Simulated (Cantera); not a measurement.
Cantera run:

```python
import numpy as np
import cantera as ct

gas_names = """

""".split()
cond_names = """
    PbS(s) PbS(L) Pb(cr) Pb(L) S(cr1) S(cr2) S(L)
""".split()


# ... load() reads the species with a 1 bar reference pressure and builds the phases ...
species = {s.name: s for s in load("nasa_gas.yaml", gas_names) + load("nasa_condensed.yaml", cond_names)}
# Each term lists the table entries of one substance; the one whose range holds T is used.
reactions = {
    'PbS = Pb + S':
        [(-1, ['PbS(s)', 'PbS(L)']), (1, ['Pb(cr)', 'Pb(L)']), (1, ['S(cr1)', 'S(cr2)', 'S(L)'])],
}


def pick(names, T):
    return next(species[n] for n in names if species[n].thermo.min_temp <= T <= species[n].thermo.max_temp)


results = []
for label, terms in reactions.items():
    print(label)
    print("     T/K   dH/kJ  dS/(J/K)   dG/kJ   log10 K")
    for T in [300, 525, 550, 575, 600, 625, 650, 675, 700, 725, 750]:
        used = [(nu, pick(names, T)) for nu, names in terms]
        dH = sum(nu * s.thermo.h(T) for nu, s in used) / 1e6
        dS = sum(nu * s.thermo.s(T) for nu, s in used) / 1e3
        dG = dH - T * dS / 1e3
        logK = -dG * 1e6 / (ct.gas_constant * T * np.log(10))
        results.append((label, T, dH, dS, dG, logK, [s.name for _, s in used]))
        print(f"{T:8g} {dH:8.1f} {dS:8.1f} {dG:8.1f} {logK:8.2f}")
```

Result:

```
PbS = Pb + S
     T/K   dH/kJ  dS/(J/K)   dG/kJ   log10 K
     300     98.3      5.5     96.7   -16.83
     525    102.8     16.1     94.3    -9.38
     550    103.2     16.9     93.9    -8.92
     575    103.6     17.6     93.4    -8.49
     600    103.9     18.2     93.0    -8.10
     625    109.0     26.7     92.3    -7.72
     650    109.3     27.2     91.7    -7.37
     675    109.6     27.5     91.0    -7.04
     700    109.8     27.8     90.3    -6.74
     725    109.9     28.1     89.6    -6.45
     750    110.1     28.3     88.9    -6.19
```

Standard-state values (1 bar) from the NASA 1993 polynomials, evaluated with Cantera. Condensed species are held in their standard states even where they would react or evaporate.
